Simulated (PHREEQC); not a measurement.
Consider water at 20 °C with 0.67 mol HF, 0.0019 mol (CH3)4NF, 0.0001 mol H2SiF6 and 0.0086 mol H3PO4 per kg of water. Closed to the air; pH follows from the charge balance.

Computed with PHREEQC (ion-association model, phreeqc.dat).

Task: The ionic strength comes out as 0.0467 mol/kgw. What activity coefficients do SiF6-2, H2PO4-, HF2-, H+, F- get?

Result: SiF6-2 0.48, H2PO4- 0.83, HF2- 0.83, H+ 0.86, F- 0.82.

This is a speciation only: nothing precipitates in the calculation. (CH3)4N+ isn't in the database: it is added as a free cation with an ion size of 4 Å. SiF6-2 is the database's only silicon fluoride.
